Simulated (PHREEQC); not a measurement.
**Copper plating or etch bath: an equilibrium model**

Dissolve 0.11 mol CuCl2, 0.0055 mol HBF4 and 5.2e-05 mol FeCl3 per kg of water at 86 °C. Closed to the air; pH follows from the charge balance.

Model: ion-association model, wateq4f.dat, run in PHREEQC.

Problem. Give the saturation index SI = log(IAP/K) of Hematite (Fe2O3), Tenorite (CuO), Goethite (FeOOH), before anything precipitates. Which could form?

Solution. Hematite +3.39; Tenorite -2.67; Goethite +0.57. Supersaturated: Hematite, Goethite. (pH 2.48.)

At this temperature some constants are extrapolated from 25 °C, and those without enthalpy data are left unchanged. Real BF4- forms and hydrolyses slowly; the run takes it at equilibrium. Fluoro complexes past AlF4- and FeF3 are missing from the database.
